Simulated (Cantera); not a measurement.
Feed: 1 mol CCl₄, 0.019 mol Si, equilibrated at 1.00 bar.

These are equilibrium values from Cantera (NASA tables, ideal gas, pure condensed phases), not measurements of a reactor. Candidate condensed phases: C, Si, SiC; 24 gas species. Gases not in the tables: chlorinated aromatics. Equilibrium is a limit: real reactors are often held back by kinetics, nucleation or transport. All values below are at 1250 °C.

Base state: Cl₂ 0.925, Cl 0.0654, SiCl₄ 0.00928, CCl₄ 0.000157, CCl₃ 1.34e-5, C₂Cl₂ 1.10e-5 (mole fractions); condensed: C(graphite).

### Question
What changes in the equilibrium state with this change: CCl₄ replaced by CF₄?

### Answer
```csv
species,before,after
CF₄,0,0.981
SiF₄,0,0.0190
CF₂,0,5.94e-5
Cl₂,0.925,0
Cl,0.0654,0
SiCl₄,0.00928,0
CCl₄,0.000157,0
CF₃,0,4.07e-5
"C(graphite), mol",1.000,0.0190
```
Gases not in the tables: C₂F₆ and larger saturated fluorocarbons.

### Question
What changes in the equilibrium state with this change: Si from 0.019 to 0.28 mol?

### Answer
```tsv
species	before	after
Cl₂	0.925	0.782
SiCl₄	0.00928	0.158
Cl	0.0654	0.0602
CCl₄	0.000157	0.000112
CCl₃	1.34e-5	1.04e-5
C(graphite), mol	1.000	1.000
```
